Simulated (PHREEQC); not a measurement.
Dissolve 1.4 mmol/kgw FeCl3, 0.035 mmol/kgw H3AsO4 and 1.6 mmol/kgw NaHCO3 at 47 °C. Closed to the air; pH follows from the charge balance.

Model: ion-association model, wateq4f.dat, run in PHREEQC.

**Question.** The ionic strength comes out as 0.00498 mol/kgw. What activity coefficients do FeCl+2, Na+, H+, Cl-, Fe(OH)2+ get?

**Answer.** FeCl+2 0.73, Na+ 0.92, H+ 0.93, Cl- 0.92, Fe(OH)2+ 0.93.

Precipitation was switched off in this run. Saturation is exceeded, for instance for Hematite (slow to form), Goethite (slow to form); the values hold only as long as no solid forms. Complexes and solids missing from the database can't appear. The database's scorodite may be far more soluble than the real mineral, and it has no iron arsenate complexes; the constant wasn't checked at its source. At this temperature some constants are extrapolated from 25 °C, and those without enthalpy data are left unchanged.
